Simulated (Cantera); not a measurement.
A perfectly stirred reactor is fed with 1.04 % CH3OH, 4.62 % O2, 94.3 % N2, equivalence ratio 0.34, at 0.800 bar; it is held at 1000 K, and followed from long to short residence time.

Model: GRI-Mech 3.0 (53 species, 325 reactions), integrated in Cantera. GRI-Mech 3.0 was tuned for natural gas; its chemistry of methanol as a main component is partial and can be far from experiment.

x: mole fraction; the columns are a selection and need not sum to one.

```tsv
τ (s)	x CH3OH	x O2	x HCN	x O	x CH2CO	x H2O2
4.5	0.000127	0.0321	<1e-12	1.01e-7	5.19e-12	1.40e-5
1.8	0.000281	0.0333	<1e-12	9.00e-8	2.66e-11	3.35e-5
0.73	0.000716	0.0354	<1e-12	5.32e-8	9.62e-11	8.06e-5
0.29	0.00180	0.0380	<1e-12	2.50e-8	1.91e-10	0.000187
0.12	0.00381	0.0406	<1e-12	1.22e-8	1.79e-10	0.000340
0.047	?	0.0449	<1e-12	?	8.75e-12	?
0.019	0.0104	0.0462	<1e-12	<1e-12	<1e-12	1.47e-11
0.0076	0.0104	0.0462	<1e-12	<1e-12	<1e-12	1.45e-12
0.0030	0.0104	0.0462	<1e-12	<1e-12	<1e-12	<1e-12
0.0012	0.0104	0.0462	<1e-12	<1e-12	<1e-12	<1e-12
```

Task: Fill in the missing entries.

Result: 
- 0.047, x CH3OH: 0.00829
- 0.047, x O: 3.14e-9
- 0.047, x H2O2: 0.000213
